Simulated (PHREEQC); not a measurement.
A solution holds 4 mmol/kgw ZnSO4, 29 mmol/kgw Na2SO4 and 82 mmol/kgw MnSO4, at 20 °C. Closed to the air; pH follows from the charge balance.

All values are PHREEQC results (ion-association model, wateq4f.dat), not measurements.

Give the saturation index SI = log(IAP/K) of Zn4(OH)6SO4 (Zn4(OH)6SO4), Goslarite (ZnSO4:7H2O), Zincite(c) (ZnO), Zn(OH)2-a (Zn(OH)2), Pyrochroite (Mn(OH)2), Mirabilite (Na2SO4:10H2O), Zn(OH)2-e (Zn(OH)2), before anything precipitates. Which could form?

Zn4(OH)6SO4 -5.65; Goslarite -3.11; Zincite(c) -2.13; Zn(OH)2-a -3.16; Pyrochroite -4.42; Mirabilite -3.22; Zn(OH)2-e -2.21. All of them are undersaturated. (pH 6.33.)

A positive SI says that a solid can form, not how fast.
